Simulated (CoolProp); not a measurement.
A simple Rankine cycle with R1234ze(E): condensing at 315.15 K, boiler at 2.37 MPa, turbine inlet 362.9 K, turbine efficiency 0.9, pump efficiency 0.7, no recuperator. Each further row changes one setting.

Values from CoolProp's reference Helmholtz-energy equation of state, Thol 2016.

```csv
case,thermal efficiency (%),net work (kJ/kg),heat in (kJ/kg),turbine exit temperature (K),volume ratio over the turbine
as stated,8.9,15.4,172,318.5,3.47
turbine inlet 382.9 K,(withheld),18.4,201,343.5,3.19
condensing temperature 307.15 K,10.4,19.0,(withheld),311.5,4.36
boiler pressure 1.66 MPa,6.6,(withheld),189,337.8,2.15
turbine efficiency 0.8,7.8,13.4,172,320.3,(withheld)
```

Q: What belongs in the gaps?

A: 
- turbine inlet 382.9 K, thermal efficiency (%): 9.2
- condensing temperature 307.15 K, heat in (kJ/kg): 183
- boiler pressure 1.66 MPa, net work (kJ/kg): 12.4
- turbine efficiency 0.8, volume ratio over the turbine: 3.50
